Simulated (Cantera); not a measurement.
A perfectly stirred reactor is fed with CH₄ : H₂O = 1 : 1.4 (molar parts), at 3.65 atm; it is held at 1398 K, and followed from long to short residence time.

Model: GRI-Mech 3.0 (53 species, 325 reactions), integrated in Cantera.

### Question
What does this change do: CH4 1 to 0.13 parts?

### Answer
```
quantity                 before    after
----------------------  -------  -------
x(CH₄) at τ = 2.60 s      0.250   0.0536
x(H₂O) at τ = 2.60 s      0.504    0.868
x(H₂O₂) at τ = 2.60 s    <1e-12   <1e-12
x(H₂) at τ = 2.60 s       0.180   0.0599
x(CH₂O) at τ = 2.60 s   9.49e-7  2.05e-6
x(CH₄) at τ = 46.0 ms     0.406   0.0830
x(H₂O) at τ = 46.0 ms     0.580    0.914
x(H₂O₂) at τ = 46.0 ms   <1e-12   <1e-12
x(H₂) at τ = 46.0 ms    0.00937  0.00215
x(CH₂O) at τ = 46.0 ms  1.79e-6  3.71e-6
```

### Question
What does this change do: CH4 1 to 0.18 parts?

### Answer
```json
[
 {"quantity": "x(CH₄) at τ = 2.60 s", "before": "0.250", "after": "0.0710"},
 {"quantity": "x(H₂O) at τ = 2.60 s", "before": "0.504", "after": "0.830"},
 {"quantity": "x(H₂O₂) at τ = 2.60 s", "before": "<1e-12", "after": "<1e-12"},
 {"quantity": "x(H₂) at τ = 2.60 s", "before": "0.180", "after": "0.0748"},
 {"quantity": "x(CH₂O) at τ = 2.60 s", "before": "9.49e-7", "after": "1.97e-6"},
 {"quantity": "x(CH₄) at τ = 46.0 ms", "before": "0.406", "after": "0.111"},
 {"quantity": "x(H₂O) at τ = 46.0 ms", "before": "0.580", "after": "0.885"},
 {"quantity": "x(H₂O₂) at τ = 46.0 ms", "before": "<1e-12", "after": "<1e-12"},
 {"quantity": "x(H₂) at τ = 46.0 ms", "before": "0.00937", "after": "0.00285"},
 {"quantity": "x(CH₂O) at τ = 46.0 ms", "before": "1.79e-6", "after": "3.58e-6"}
]
```

### Question
What does this change do: H2O 1.4 to 6.3 parts?

### Answer
```csv
quantity,before,after
x(CH₄) at τ = 2.60 s,0.250,0.0848
x(H₂O) at τ = 2.60 s,0.504,0.802
x(H₂O₂) at τ = 2.60 s,<1e-12,<1e-12
x(H₂) at τ = 2.60 s,0.180,0.0857
x(CH₂O) at τ = 2.60 s,9.49e-7,1.90e-6
x(CH₄) at τ = 46.0 ms,0.406,0.134
x(H₂O) at τ = 46.0 ms,0.580,0.861
x(H₂O₂) at τ = 46.0 ms,<1e-12,<1e-12
x(H₂) at τ = 46.0 ms,0.00937,0.00339
x(CH₂O) at τ = 46.0 ms,1.79e-6,3.45e-6
```
